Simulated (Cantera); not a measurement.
## Stirred combustor or abatement burner

A perfectly stirred reactor is fed with 8.38 % CH4, 19.3 % O2, 72.4 % N2, at 0.987 atm; it is adiabatic with a 775 K inlet, and is followed from long to short residence time, starting on the burning branch (τ in s: 0.025, 0.0097, 0.0038, 0.0015, 0.00057, 0.00022, 8.7e-05, 3.4e-05, 1.3e-05).

Computed with Cantera and GRI-Mech 3.0 (53 species, 325 reactions).

| τ (s) | T (K) | x CH4 | x O2 | x NO | x H2O2 | x CH2CO | x C2H6 |
|---|---|---|---|---|---|---|---|
| 0.025 | 2357 | 4.97e-6 | 0.0277 | 0.00233 | 1.34e-7 | 5.82e-10 | 1.60e-12 |
| 0.0097 | 2339 | 1.13e-5 | 0.0290 | 0.00128 | 1.33e-7 | 1.68e-9 | 8.01e-12 |
| 0.0038 | 2300 | 2.38e-5 | 0.0308 | 0.000656 | 1.37e-7 | 4.74e-9 | 3.42e-11 |
| 0.0015 | 2240 | 4.83e-5 | 0.0332 | 0.000323 | 1.56e-7 | 1.26e-8 | 1.33e-10 |
| 0.00057 | 2160 | 0.000104 | 0.0362 | 0.000155 | 1.98e-7 | 3.54e-8 | 5.81e-10 |
| 0.00022 | 2073 | 0.000239 | 0.0398 | 7.94e-5 | 2.64e-7 | 1.13e-7 | 3.02e-9 |
| 8.7e-5 | 1984 | 0.000617 | 0.0451 | 4.25e-5 | 3.56e-7 | 4.85e-7 | 2.19e-8 |
| 3.4e-5 | 1866 | 0.00245 | 0.0587 | 1.81e-5 | 5.43e-7 | 5.25e-6 | 5.95e-7 |
| 1.3e-5 | 775 | 0.0838 | 0.193 | <1e-12 | <1e-12 | <1e-12 | <1e-12 |
x: mole fraction; the columns are a selection and need not sum to one.
